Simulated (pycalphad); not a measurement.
CALPHAD calculation (pycalphad, COST 507 light-alloy database (1999)), 1 atm. The database dates from 1999; later assessments differ in places, in temperatures and in the compounds included.

Which phases does Al-63 at.% N hold at 740 K, with what compositions and amounts?

ALN with 50.0 at.% N and gas with >99.99 at.% N. The lever rule gives (63 − 50.0)/(100.0 − 50.0) = 0.26 of gas and 0.74 of ALN.

Which phases does Al-74 at.% N hold at 980 K, with what compositions and amounts?

ALN with 50.0 at.% N and gas with >99.99 at.% N. The lever rule gives (74 − 50.0)/(100.0 − 50.0) = 0.48 of gas and 0.52 of ALN.

Which phases does Al-4 at.% N hold at 2500 K, with what compositions and amounts?

liquid with 0.15 at.% N and ALN with 50.0 at.% N. The lever rule gives (4 − 0.1)/(50.0 − 0.1) = 0.08 of ALN and 0.92 of liquid.

Which phases does Al-20 at.% N hold at 2740 K, with what compositions and amounts?

liquid with 0.11 at.% N and gas with 36.7 at.% N. The lever rule gives (20 − 0.1)/(36.7 − 0.1) = 0.54 of gas and 0.46 of liquid.

Database names, with the compositions (at.%) that they take in these runs: ALN: Al 50 N 50.
